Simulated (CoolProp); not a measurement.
CF3OCH3 (HFE-143m) along the isobar 0.156 MPa: density (kg/m³) from the reference equation and from simpler models built on Tc = 377.9 K, pc = 3.645 MPa, ω = 0.289; each cubic takes its own stable root.

Computed with CoolProp (reference Helmholtz-energy equation of state, Akasaka 2012).

```
T (K)  phase  reference
-----  -----  ---------
269.1    gas      7.398
280.1    gas      7.045
291.2    gas      6.728
302.3    gas      6.443
313.4    gas      6.186
324.4    gas      5.952
335.5    gas      5.736
346.6    gas      5.537
357.7    gas      5.352
368.7    gas      5.182
379.8    gas      5.021
390.9    gas      4.871
```

**Question.** How far does each simpler model (ideal gas, van der Waals, Peng-Robinson) lie from the reference over these 12 states: mean and median of the absolute difference, and the worst?

**Answer.** 
- ideal gas: mean 3.0 %, median 2.6 %, worst -5.7 % at 269.1 K and 0.156 MPa
- van der Waals: mean 1.1 %, median 0.9 %, worst -2.9 % at 269.1 K and 0.156 MPa
- Peng-Robinson: mean 0.3 %, median 0.1 %, worst -1.2 % at 269.1 K and 0.156 MPa
